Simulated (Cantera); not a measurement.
Input: 1 mol C₂F₆, 0.056 mol H₂, held at 3.70 mbar.

These are equilibrium values from Cantera (NASA tables, ideal gas, pure condensed phases), not measurements of a reactor. Candidate condensed phases: C, C₆H₆, C₇H₈, C₈H₁₈; 95 gas species. The feed counts by its element totals alone. The numbers say what is thermodynamically allowed, not how fast it happens. All values below are at 2575 K.

Base state: F 0.788, CF₂ 0.157, CF 0.0322, HF 0.0216, CF₃ 0.000765, CF₄ 0.000476, C₃ 0.000417, C 0.000122 (mole fractions); condensed: C(graphite).

Task: What changes in the equilibrium state with this change: pressure from 3.70 mbar to 1.50 mbar?

Result: 
```json
[
 {"species": "F", "before": "0.788", "after": "0.866"},
 {"species": "CF₂", "before": "0.157", "after": "0.0768"},
 {"species": "CF", "before": "0.0322", "after": "0.0354"},
 {"species": "HF", "before": "0.0216", "after": "0.0200"},
 {"species": "CF₄", "before": "0.000476", "after": "4.64e-5"},
 {"species": "CF₃", "before": "0.000765", "after": "0.000167"},
 {"species": "C₃", "before": "0.000417", "after": "0.00103"},
 {"species": "C(graphite), mol", "before": "1.01", "after": "1.35"}
]
```

Task: What changes in the equilibrium state with this change: C₂F₆ replaced by CHF₃?

Result: 
```json
[
 {"species": "F", "before": "0.788", "after": "0.516"},
 {"species": "HF", "before": "0.0216", "after": "0.395"},
 {"species": "CF₂", "before": "0.157", "after": "0.0671"},
 {"species": "CF", "before": "0.0322", "after": "0.0211"},
 {"species": "H", "before": "2.25e-5", "after": "0.000627"},
 {"species": "CF₄", "before": "0.000476", "after": "8.75e-5"},
 {"species": "CF₃", "before": "0.000765", "after": "0.000214"},
 {"species": "C₂F₂", "before": "2.16e-5", "after": "9.25e-6"},
 {"species": "C", "before": "0.000122", "after": "0.000122"},
 {"species": "C(graphite), mol", "before": "1.01", "after": "0.747"}
]
```
